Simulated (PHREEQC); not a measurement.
0.22 g of hydrous ferric oxide (600 m²/g; 0.2 weak and 0.005 strong sites per Fe, Dzombak-Morel constants, diffuse double layer) in 1 kg of water with 0.05 mol/kgw of an inert sodium salt and 2.4e-05 mol NaF and 6.3e-07 mol NaAsO2, at 25 °C; the pH is set by adding NaOH or the inert anion's acid. The system is closed to oxygen. No CO2 enters from the air. Nothing may precipitate in this run.

The numbers come from PHREEQC with the ion-association model, wateq4f.dat.

Question: Predict F sorbed (%), surface charge σ (C/m²), surface potential ψ (mV) at pH = 3.67, 7, 7.67, 9.67.

Answer: 
| pH | F sorbed (%) | surface charge σ (C/m²) | surface potential ψ (mV) |
|---|---|---|---|
| 3.67 | 82.2 | 0.311 | 162 |
| 7 | 10.3 | 0.034 | 55 |
| 7.67 | 3.1 | 0.012 | 22 |
| 9.67 | 0.1 | -0.055 | -76 |

The oxide is taken as insoluble; below pH 4 it would dissolve.
